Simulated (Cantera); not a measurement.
Source: NASA polynomial tables (part measured, part estimated), evaluated in Cantera. Values are per mole of reaction as written; species without (g) are pure solids or liquids, kept so even where they would boil at 1 bar. VN, VO: taken at fixed stoichiometry.

VO + 2 N2O(g) → VN + 3 NO(g), with ΔH° = 325.2 kJ and ΔS° = 190.5 J/K at 300 K.

Q: How far is the shortcut ΔG° ≈ ΔH°(300 K) − T·ΔS°(300 K) from the full temperature-dependent value at 1323, 1398, 1473, 1548, 1623, 1698, 1773, 1848, 1923 K?

A: 
```json
[
 {"T (K)": "1323", "shortcut (kJ)": "73.3", "full (kJ)": "78.6", "difference (kJ)": "-5.3", "difference in log10 K": "0.21"},
 {"T (K)": "1398", "shortcut (kJ)": "59.0", "full (kJ)": "65.3", "difference (kJ)": "-6.3", "difference in log10 K": "0.24"},
 {"T (K)": "1473", "shortcut (kJ)": "44.7", "full (kJ)": "52.1", "difference (kJ)": "-7.4", "difference in log10 K": "0.26"},
 {"T (K)": "1548", "shortcut (kJ)": "30.4", "full (kJ)": "39.0", "difference (kJ)": "-8.5", "difference in log10 K": "0.29"},
 {"T (K)": "1623", "shortcut (kJ)": "16.1", "full (kJ)": "25.9", "difference (kJ)": "-9.8", "difference in log10 K": "0.31"},
 {"T (K)": "1698", "shortcut (kJ)": "1.8", "full (kJ)": "12.9", "difference (kJ)": "-11.1", "difference in log10 K": "0.34"},
 {"T (K)": "1773", "shortcut (kJ)": "-12.4", "full (kJ)": "0.0", "difference (kJ)": "-12.4", "difference in log10 K": "0.37"},
 {"T (K)": "1848", "shortcut (kJ)": "-26.7", "full (kJ)": "-12.9", "difference (kJ)": "-13.8", "difference in log10 K": "0.39"},
 {"T (K)": "1923", "shortcut (kJ)": "-41.0", "full (kJ)": "-25.7", "difference (kJ)": "-15.3", "difference in log10 K": "0.42"}
]
```
The shortcut ignores the heat-capacity change of the reaction.
